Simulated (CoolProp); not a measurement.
R1234ze(E) at 293.15 K and 0.263 MPa flows at 8.8 m/s in a round tube of 50 mm bore and 1.5 µm roughness, fully developed (64/Re and Nu = 3.66 if laminar; Colebrook and Gnielinski if turbulent). Each further row changes one setting.

Values from CoolProp's reference Helmholtz-energy equation of state, Thol 2016.

| case | Reynolds number | Darcy friction factor | pressure drop (Pa/m) | heat-transfer coefficient (W/(m² K)) | mass flow (kg/h) |
|---|---|---|---|---|---|
| as stated | (withheld) | 0.0137 | 140 | 192 | 821 |
| velocity 17.6 m/s | 955000 | 0.0124 | 505 | (withheld) | 1640 |
| diameter 100 mm | 955000 | 0.0121 | 61.6 | (withheld) | 3280 |

Question: What belongs in the gaps?

Answer: 
- as stated, Reynolds number: 478000
- velocity 17.6 m/s, heat-transfer coefficient (W/(m² K)): 347
- diameter 100 mm, heat-transfer coefficient (W/(m² K)): 169

Viscosity comes from a separate model (Bell 2016), an estimate that may be off by 10 % or more. Thermal conductivity comes from a separate model (Perkins 2011).
